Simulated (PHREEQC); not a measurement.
Predominance of Mn at 40 °C: total Mn 6e-08 mol/kgw, in an inert sodium salt; pH is set by adding NaOH or an inert acid, and the ionic strength runs from 0.0010 to 0.45 mol/kgw over the map. No CO2 enters from the air. The second axis is pe, inside the stability field of water, with full redox equilibrium. The run lets Pyrochroite, Pyrolusite, Manganite, Hausmannite, Bixbyite precipitate or redissolve, and no other solid.  Each point names the form that holds most of the Mn.

Model: ion-association model, wateq4f.dat, run in PHREEQC.

Question: At pe = -2.5, how does the predominant form change with pH (grid from 3 to 13, step 1)?

Answer: Mn+2 at pH 3 to 10; Hausmannite (solid) at pH 11 to 13.

Question: At pe = 8, how does the predominant form change with pH (grid from 1 to 11, step 1)?

Answer: Mn+2 at pH 1 to 7; Pyrolusite (solid) at pH 8 to 11.

Phases and species missing from the database can't appear, and slow reactions may keep a real system off this map. Away from 25 °C the constants follow the database's enthalpies or fits; those with neither stay at their 25 °C values.
